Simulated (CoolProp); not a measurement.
A single-stage vapour-compression cycle with the fluid: evaporating at 258.15 K (dew point), condensing at 293.15 K (bubble point), superheat 2 K, subcooling 5 K, compressor efficiency 0.75, no pressure losses. The same conditions are run with several fluids, on thermodynamics alone (safety and materials aside).

Computed with CoolProp (reference Helmholtz-energy equation of state of each fluid (dimethyl ether: Wu 2011; R236EA: Rui 2013; R22: Kamei 1995; R407C: Lemmon 2003; isopentane: Lemmon 2006; R123: Younglove 1994)). Blends and air are pseudo-pure fits.

**Question.** Rank dimethyl ether, R236EA, R22, R407C, isopentane, R123 by cooling COP, highest first.

**Answer.** R123 (5.09), isopentane (5.06), dimethyl ether (5.02), R236EA (4.93), R22 (4.90), R407C (4.04)

| fluid | pressure ratio | discharge temperature (K) | refrigerating effect (kJ/kg) | volumetric capacity (kJ/m³) |
|---|---|---|---|---|
| dimethyl ether | 3.35 | 319.7 | 387 | 1320 |
| R236EA | 4.40 | 298.0 | 140 | 395 |
| R22 | 3.07 | 325.7 | 183 | 2330 |
| R407C | 3.94 | 325.2 | 182 | 2060 |
| isopentane | 4.44 | 301.3 | 312 | 182 |
| R123 | 4.82 | 309.6 | 159 | 178 |
